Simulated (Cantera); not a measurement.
Predominance diagram of Ca at 752 °C against the partial pressures of O2 and Br2 (log10, bar). Cantera with NASA thermochemical tables; ideal gases at 1 bar, condensed phases pure. Candidates: Ca(s), CaBr2(l), CaO(s). Only these pure phases compete in this equilibrium. Not in the tables: oxide halides.

Q: Which phase is stable at these pairs, and which metal-bearing vapour leads over it? (-20.4, -20); (-17.3, -12); (-17.3, -6); (-11.2, -18); (-15.8, -8); (-11.2, -10); (-3.6, -22)

A: 
| log p(O2) | log p(Br2) | phase | chief vapour | log p (bar) |
|---|---|---|---|---|
| -20.4 | -20 | CaO(s) | CaBr2 | -14.2 |
| -17.3 | -12 | CaO(s) | CaBr2 | -7.8 |
| -17.3 | -6 | CaBr2(l) | CaBr2 | -6.0 |
| -11.2 | -18 | CaO(s) | CaBr2 | -16.8 |
| -15.8 | -8 | CaBr2(l) | CaBr2 | -6.0 |
| -11.2 | -10 | CaO(s) | CaBr2 | -8.8 |
| -3.6 | -22 | CaO(s) | CaBr2 | -24.6 |
